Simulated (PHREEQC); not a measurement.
Predominance of As at 40 °C: total As 0.002 mol/kgw, in an inert sodium salt; pH is set by adding NaOH or an inert acid, and the ionic strength runs from 0.11 to 0.57 mol/kgw over the map. No CO2 enters from the air. The second axis is pe, inside the stability field of water, with full redox equilibrium. Solids allowed: Arsenolite, As_native. Others were left out.  Each point names the form that holds most of the As.

The numbers come from PHREEQC with the ion-association model, wateq4f.dat.

**Question.** Which form predominates at each of these points? (1) pH 9, pe 2 (Eh 0.12 V); (2) pH 7, pe -3 (Eh -0.19 V); (3) pH 8, pe 9 (Eh 0.56 V); (4) pH 3, pe 4 (Eh 0.25 V); (5) pH 4, pe 9 (Eh 0.56 V); (6) pH 1, pe 14 (Eh 0.87 V).

**Answer.** (1) HAsO4-2; (2) H3AsO3 (aq); (3) HAsO4-2; (4) H3AsO3 (aq); (5) H2AsO4-; (6) H3AsO4 (aq).

Phases and species missing from the database can't appear, and slow reactions may keep a real system off this map. Away from 25 °C the constants follow the database's enthalpies or fits; those with neither stay at their 25 °C values.
